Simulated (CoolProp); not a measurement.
The fluid at 298.15 K and 0.0669 MPa expands adiabatically to 0.011 MPa with isentropic efficiency 0.85. The same conditions are run with several fluids, on thermodynamics alone (safety and materials aside).

The numbers come from the reference Helmholtz-energy equation of state of each fluid (c-C4F8 (RC318): Platzer 1990; n-perfluorobutane: Gao 2022; R1234ze(E): Thol 2016; R1233zd(E): Akasaka 2022; vinyl chloride: Thol 2022) in CoolProp. The equations of Platzer and Polt are older, rougher fits.

```csv
fluid,work (kJ/kg),final temperature (K),final density (kg/m³)
c-C4F8 (RC318),…,273.8,0.971
n-perfluorobutane,…,…,1.13
R1234ze(E),…,260.9,…
R1233zd(E),26.6,260.7,0.666
vinyl chloride,52.1,…,0.360
```

Q: Complete the blanks.

A: 
- c-C4F8 (RC318), work (kJ/kg): 17.9
- n-perfluorobutane, work (kJ/kg): 15.2
- n-perfluorobutane, final temperature (K): 279.5
- R1234ze(E), work (kJ/kg): 30.6
- R1234ze(E), final density (kg/m³): 0.581
- vinyl chloride, final temperature (K): 231.0
